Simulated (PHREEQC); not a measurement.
Part of a PHREEQC output (ion-association model, wateq4f.dat) (species under 1e-09 mol/kgw left out):

```
Initial solution 1.

-----------------------------Solution composition------------------------------

	Elements           Molality       Moles

	C(4)              1.100e-02   1.100e-02
	Cs                1.700e-03   1.700e-03
	K                 4.500e-01   4.500e-01
	P                 1.500e-01   1.500e-01

----------------------------Description of solution----------------------------

                                       pH  =  11.531      Charge balance
                                       pe  =   4.000
                        Activity of water  =   0.989
                 Ionic strength (mol/kgw)  =   7.990e-01
                       Mass of water (kg)  =   1.000e+00
                 Total alkalinity (eq/kg)  =   3.017e-01
                       Total CO2 (mol/kg)  =   1.100e-02
                       Temperature (°C)  =  50.00
                  Electrical balance (eq)  =   1.295e-09
 Percent error, 100*(Cat-|An|)/(Cat+|An|)  =   0.00
                               Iterations  =  10
                                  Total H  = 1.110939e+02
                                  Total O  = 5.616981e+01

----------------------------Distribution of species----------------------------

                                               Log       Log       Log    mole V
   Species          Molality    Activity  Molality  Activity     Gamma  cm³/mol

   OH-             3.059e-02   1.784e-02    -1.514    -1.749    -0.234     (0)
   H2O             5.551e+01   9.892e-01     1.744    -0.005     0.000     18.23
C(4)          1.100e-02
   CO3-2           1.087e-02   2.007e-03    -1.964    -2.697    -0.734     (0)
   HCO3-           1.346e-04   8.824e-05    -3.871    -4.054    -0.183     (0)
Cs            1.700e-03
   Cs+             1.700e-03   1.277e-03    -2.770    -2.894    -0.124     (0)
K             4.500e-01
   K+              4.440e-01   2.662e-01    -0.353    -0.575    -0.222     (0)
   KHPO4-          6.032e-03   3.955e-03    -2.220    -2.403    -0.183     (0)
P             1.500e-01
   PO4-3           9.924e-02   1.851e-03    -1.003    -2.733    -1.729     (0)
   HPO4-2          4.472e-02   7.619e-03    -1.349    -2.118    -0.769     (0)
   KHPO4-          6.032e-03   3.955e-03    -2.220    -2.403    -0.183     (0)
   H2PO4-          4.841e-07   3.173e-07    -6.315    -6.498    -0.183     (0)

------------------------------Saturation indices-------------------------------

  Phase               SI** log IAP   log K(323 K,   1 atm)

  CO2(g)           -7.58     -9.30   -1.71  CO2
  H2(g)           -31.06    -34.31   -3.25  H2
  H2O(g)           -0.92     -0.00    0.91  H2O
  O2(g)           -13.29    -16.32   -3.03  O2

**For a gas, SI = log10(fugacity). Fugacity = pressure * phi / 1 atm.
  For ideal gases, phi = 1.
```

Problem. What share of the P does its main species hold, and what mean charge does dissolved P carry?

Solution. PO4-3 holds 66 % of the P; over all its species the charge per P is -2.62.

Precipitation was switched off in this run. Ionic strength above about 0.7 mol/kgw puts this run outside the model's range. H3PO4, which wateq4f.dat lacks, is added to it with the constant of phreeqc.dat. At this temperature some constants are extrapolated from 25 °C, and those without enthalpy data are left unchanged. Rows of some solids may be left out of the saturation table. The pe isn't typed and stays at its default of 4, so the indices of metals, sulfur and redox gases mean little. Solids whose constants lack an enthalpy keep their 25 °C log K in the table.
